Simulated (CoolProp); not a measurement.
Vapour-liquid equilibrium of R134a (1) + CF3OCH3 (HFE-143m) (2) at 0.594 MPa; x and y are mole fractions of (1).

Values from CoolProp's multi-fluid Helmholtz-energy mixture model, Tillner-Roth 1994 and Akasaka 2012; pair parameters Bell 2016.

Task: Give the bubble temperature and the first vapour's composition at x = 0.275, 0.725, 0.8. Is there an azeotrope?

Result: x = 0.275: 297.4 K, y = 0.304; x = 0.725: 295.3 K, y = 0.744; x = 0.8: 295.0 K, y = 0.814. No azeotrope shows between x = 0.05 and 0.95.

Pair parameters are fitted to limited data, so mixtures are less certain than the pure fluids.
